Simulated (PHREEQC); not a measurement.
Dissolve 2.6 mol LiBr, 0.0034 mol Na2B4O7 and 0.17 mol KBr per kg of water at 25 °C. Closed to the air; pH follows from the charge balance.

The numbers come from PHREEQC with the Pitzer model, pitzer.dat.

Q: Give the saturation index SI = log(IAP/K) of NaBO2:4H2O (NaBO2:4H2O), Boric_acid,s (B(OH)3), before anything precipitates. Which could form?

A: NaBO2:4H2O -5.30; Boric_acid,s -2.16. All of them are undersaturated. (pH 8.61.)

In brines, pH and single-ion activities rest on the MacInnes convention.
